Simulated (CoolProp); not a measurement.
A single-stage vapour-compression cycle with the fluid: evaporating at 233.15 K (dew point), condensing at 295.15 K (bubble point), superheat 0 K, subcooling 8 K, compressor efficiency 0.65, no pressure losses. The same conditions are run with several fluids, on thermodynamics alone (safety and materials aside).

Model: reference Helmholtz-energy equation of state of each fluid (vinyl chloride: Thol 2022; R22: Kamei 1995; CH2F2 (R32): Tillner-Roth 1997; R1123: Akasaka 2020; nitrous oxide: Lemmon 2006; trans-2-butene: Lemmon 2005), in CoolProp.

| fluid | cooling COP | pressure ratio | discharge temperature (K) | refrigerating effect (kJ/kg) | volumetric capacity (kJ/m³) |
|---|---|---|---|---|---|
| vinyl chloride | 2.06 | 12.0 | 398.4 | 296 | 290 |
| R22 | 1.98 | … | 373.3 | 171 | 835 |
| CH2F2 (R32) | 1.91 | 8.78 | 407.5 | 277 | 1400 |
| R1123 | … | 7.28 | 338.3 | 132 | 1630 |
| nitrous oxide | 1.63 | 5.63 | 388.2 | 200 | 4870 |
| trans-2-butene | 2.07 | 13.8 | 339.6 | … | 146 |

Task: What belongs in the gaps?

Result: 
- R22, pressure ratio: 9.14
- R1123, cooling COP: 1.81
- trans-2-butene, refrigerating effect (kJ/kg): 323
